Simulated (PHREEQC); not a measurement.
PHREEQC input (ion-association model, phreeqc.dat):

```
SOLUTION_MASTER_SPECIES
  Tma  Tma+  0  Tma  74.145  # tetramethylammonium, taken as a free cation
SOLUTION_SPECIES
  Tma+ = Tma+
    -log_k 0
    -gamma 4.0 0
SOLUTION 1
  temp 25
  units mol/kgw
  pH 7 charge
  F 0.170035
  Tma 3.5e-05
  P 0.0031
END
```

Output (species under 1e-12 mol/kgw left out):

```
Initial solution 1.

-----------------------------Solution composition------------------------------

	Elements           Molality       Moles

	F                 1.700e-01   1.700e-01
	P                 3.100e-03   3.100e-03
	Tma               3.500e-05   3.500e-05

----------------------------Description of solution----------------------------

                                       pH  =   1.877      Charge balance
                                       pe  =   4.000
    Specific Conductance (µS/cm,  25°C)  = 5213
                        Density (g/cm³)  =   0.99863
                               Volume (L)  =   1.00509
                        Activity of water  =   0.997
                 Ionic strength (mol/kgw)  =   1.479e-02
                       Mass of water (kg)  =   1.000e+00
                 Total alkalinity (eq/kg)  =  -1.731e-01
                       Temperature (°C)  =  25.00
                  Electrical balance (eq)  =  -1.569e-12
 Percent error, 100*(Cat-|An|)/(Cat+|An|)  =  -0.00
                               Iterations  =   9
                                  Total H  = 1.111917e+02
                                  Total O  = 5.551862e+01

----------------------------Distribution of species----------------------------

                                               Log       Log       Log    mole V
   Species          Molality    Activity  Molality  Activity     Gamma  cm³/mol

   H+              1.476e-02   1.329e-02    -1.831    -1.877    -0.046      0.00
   H2O             5.551e+01   9.969e-01     1.744    -0.001     0.000     18.07
F             1.700e-01
   HF              1.514e-01   1.519e-01    -0.820    -0.819     0.001     12.50
   F-              8.640e-03   7.622e-03    -2.063    -2.118    -0.054     -1.23
   HF2-            5.019e-03   4.442e-03    -2.299    -2.352    -0.053     22.15
P             3.100e-03
   H3PO4           1.966e-03   1.973e-03    -2.706    -2.705     0.001     47.41
   H2PO4-          1.134e-03   1.008e-03    -2.945    -2.996    -0.051     33.31
   HPO4-2          7.587e-09   4.712e-09    -8.120    -8.327    -0.207      7.05
Tma           3.500e-05
   Tma+            3.500e-05   3.094e-05    -4.456    -4.509    -0.053     (0)

------------------------------Saturation indices-------------------------------

  Phase               SI** log IAP   log K(298 K,   1 atm)

  H2(g)           -11.80    -14.90   -3.10  H2
  H2O(g)           -1.50     -0.00    1.50  H2O
  O2(g)           -59.68    -62.58   -2.89  O2

**For a gas, SI = log10(fugacity). Fugacity = pressure * phi / 1 atm.
  For ideal gases, phi = 1.
```

This is a speciation only: nothing precipitates in the calculation. (CH3)4N+ isn't in the database: it is added as a free cation with an ion size of 4 Å. Rows of some solids may be left out of the saturation table. The pe isn't typed and stays at its default of 4, so the indices of metals, sulfur and redox gases mean little. The printed conductance leaves out ions that have no diffusion coefficient in the database.
